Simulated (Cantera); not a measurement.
Charge: 1 mol toluene, 0.66 mol NH3, 26 mol N2, equilibrated at 97.5 Torr.

Method: chemical equilibrium by Gibbs-energy minimisation in Cantera with the NASA 1993 tables (ideal gas, pure condensed phases). Candidate condensed phases: C, C6H6, C7H8, C8H18; 92 gas species. Equilibrium is a limit: real reactors are often held back by kinetics, nucleation or transport. All values below are at 675 °C.

Base state: N2 0.841, H2 0.158, CH4 0.000559 (mole fractions); condensed: C(graphite).

Task: What changes in the equilibrium state with this change: toluene replaced by acetone?

Result: 
```
species             before     after
----------------  --------  --------
N2                   0.841     0.842
H2                   0.158     0.126
CO                       0    0.0310
H2O                      0  0.000494
CO2                      0  0.000219
CH4               0.000559  0.000356
C(graphite), mol      6.98      2.01
```
The feed counts by its element totals alone. Further candidate phases: H2O.
